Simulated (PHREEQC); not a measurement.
PHREEQC input (ion-association model, wateq4f.dat):

```
SOLUTION 1
  temp 11
  units mol/kgw
  pH 7 charge
  S(6) 0.004472
  Cu(2) 0.0044
  F 0.00021
  Na 0.000354
  C(4) 1 CO2(g) -2
END
```

Output (species under 1e-10 mol/kgw left out):

```
Initial solution 1.

-----------------------------Solution composition------------------------------

	Elements           Molality       Moles

	C(4)              5.426e-04   5.426e-04  Equilibrium with CO2(g)
	Cu(2)             4.400e-03   4.400e-03
	F                 2.100e-04   2.100e-04
	Na                3.540e-04   3.540e-04
	S(6)              4.472e-03   4.472e-03

----------------------------Description of solution----------------------------

                                       pH  =   4.747      Charge balance
                                       pe  =   4.000
                        Activity of water  =   1.000
                 Ionic strength (mol/kgw)  =   1.434e-02
                       Mass of water (kg)  =   1.000e+00
                 Total alkalinity (eq/kg)  =  -4.498e-18
                       Total CO2 (mol/kg)  =   5.426e-04
                       Temperature (°C)  =  11.00
                  Electrical balance (eq)  =   8.066e-17
 Percent error, 100*(Cat-|An|)/(Cat+|An|)  =   0.00
                               Iterations  =  13
                                  Total H  = 1.110125e+02
                                  Total O  = 5.552522e+01

----------------------------Distribution of species----------------------------

                                               Log       Log       Log    mole V
   Species          Molality    Activity  Molality  Activity     Gamma  cm³/mol

   H+              1.984e-05   1.792e-05    -4.703    -4.747    -0.044      0.00
   OH-             2.012e-10   1.783e-10    -9.696    -9.749    -0.053     (0)
   H2O             5.551e+01   9.998e-01     1.744    -0.000     0.000     18.02
C(4)          5.426e-04
   CO2             5.181e-04   5.199e-04    -3.286    -3.284     0.001     (0)
   CuHCO3+         1.277e-05   1.135e-05    -4.894    -4.945    -0.051     (0)
   HCO3-           1.143e-05   1.020e-05    -4.942    -4.991    -0.049     (0)
   CuCO3           2.263e-07   2.271e-07    -6.645    -6.644     0.001     (0)
   NaHCO3          1.784e-09   1.790e-09    -8.749    -8.747     0.001     (0)
Cu(2)         4.400e-03
   Cu+2            3.464e-03   2.219e-03    -2.460    -2.654    -0.193     (0)
   CuSO4           9.136e-04   9.166e-04    -3.039    -3.038     0.001     (0)
   CuHCO3+         1.277e-05   1.135e-05    -4.894    -4.945    -0.051     (0)
   CuF+            7.010e-06   6.231e-06    -5.154    -5.205    -0.051     (0)
   CuOH+           1.395e-06   1.238e-06    -5.856    -5.907    -0.052     (0)
   Cu2(OH)2+2      2.500e-07   1.560e-07    -6.602    -6.807    -0.205     (0)
   CuCO3           2.263e-07   2.271e-07    -6.645    -6.644     0.001     (0)
   Cu(OH)2         1.439e-07   1.444e-07    -6.842    -6.841     0.001     (0)
F             2.100e-04
   F-              1.992e-04   1.766e-04    -3.701    -3.753    -0.053     (0)
   CuF+            7.010e-06   6.231e-06    -5.154    -5.205    -0.051     (0)
   HF              3.704e-06   3.716e-06    -5.431    -5.430     0.001     (0)
   NaF             3.158e-08   3.169e-08    -7.501    -7.499     0.001     (0)
   HF2-            2.485e-09   2.202e-09    -8.605    -8.657    -0.053     (0)
Na            3.540e-04
   Na+             3.504e-04   3.119e-04    -3.455    -3.506    -0.051     (0)
   NaSO4-          3.572e-06   3.189e-06    -5.447    -5.496    -0.049     (0)
   NaF             3.158e-08   3.169e-08    -7.501    -7.499     0.001     (0)
   NaHCO3          1.784e-09   1.790e-09    -8.749    -8.747     0.001     (0)
S(6)          4.472e-03
   SO4-2           3.552e-03   2.239e-03    -2.450    -2.650    -0.200     (0)
   CuSO4           9.136e-04   9.166e-04    -3.039    -3.038     0.001     (0)
   NaSO4-          3.572e-06   3.189e-06    -5.447    -5.496    -0.049     (0)
   HSO4-           3.291e-06   2.928e-06    -5.483    -5.533    -0.051     (0)

------------------------------Saturation indices-------------------------------

  Phase               SI** log IAP   log K(284 K,   1 atm)

  Antlerite         0.09      8.38    8.29  Cu3(OH)4SO4
  Azurite          -3.82      1.04    4.86  Cu3(OH)2(CO3)2
  Brochantite      -0.13     15.21   15.34  Cu4(OH)6SO4
  Chalcanthite     -2.61     -5.30   -2.69  CuSO4:5H2O
  CO2(g)           -2.00     -3.28   -1.28  CO2
  Cu(OH)2          -2.35      6.84    9.19  Cu(OH)2
  CuCO3            -3.74    -13.37   -9.63  CuCO3
  CuF2            -10.02    -10.16   -0.14  CuF2
  CuF2:2H2O        -5.74    -10.16   -4.42  CuF2:2H2O
  CuOCuSO4        -11.28      1.54   12.81  CuO:CuSO4
  CuSO4            -8.97     -5.30    3.67  CuSO4
  H2(g)           -17.49    -20.58   -3.09  H2
  H2O(g)           -1.89     -0.00    1.89  H2O
  Langite          -3.01     15.21   18.22  Cu4(OH)6SO4:H2O
  Malachite        -1.92      3.94    5.86  Cu2(OH)2CO3
  Mirabilite       -7.86     -9.66   -1.80  Na2SO4:10H2O
  Nahcolite        -7.81     -8.50   -0.68  NaHCO3
  Natron          -15.85    -17.73   -1.88  Na2CO3:10H2O
  O2(g)           -53.19    -55.96   -2.78  O2
  Tenorite         -1.33      6.84    8.17  CuO
  Thenardite       -9.50     -9.66   -0.16  Na2SO4
  Thermonatrite   -17.96    -17.73    0.23  Na2CO3:H2O
  Trona           -26.08    -26.23   -0.14  NaHCO3:Na2CO3:2H2O

**For a gas, SI = log10(fugacity). Fugacity = pressure * phi / 1 atm.
  For ideal gases, phi = 1.
```

Precipitation was switched off in this run. Species that the database lacks are ignored. Away from 25 °C the constants follow the database's enthalpies or fits; those with neither stay at their 25 °C values. Rows of some solids may be left out of the saturation table. The pe isn't typed and stays at its default of 4, so the indices of metals, sulfur and redox gases mean little. Solids whose constants lack an enthalpy keep their 25 °C log K in the table.
